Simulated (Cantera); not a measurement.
A closed system holds: 1 mol Ti, 0.36 mol CO, 44 mol N₂, at 1100 K and 22.0 mbar.

Method: chemical equilibrium by Gibbs-energy minimisation in Cantera with the NASA 1993 tables (ideal gas, pure condensed phases). Candidate condensed phases: C, Ti, TiC, TiN, TiO, TiO₂, Ti₂O₃, Ti₃O₅, Ti₄O₇; 27 gas species. TiN: taken at fixed stoichiometry. Equilibrium is a limit: real reactors are often held back by kinetics, nucleation or transport.

### Question
What is the equilibrium state?

### Answer
```json
{
  "x(N₂)": "0.992",
  "x(CO)": "0.00821",
  "n(TiN(s))": "1.00 mol",
  "gas_amount": "43.86 mol",
  "log10 activity of Ti₂O₃(s) (absent)": "-3.80",
  "log10 activity of Ti₃O₅(s) (absent)": "-5.63",
  "log10 activity of Ti₄O₇(s) (absent)": "-7.64"
}
```
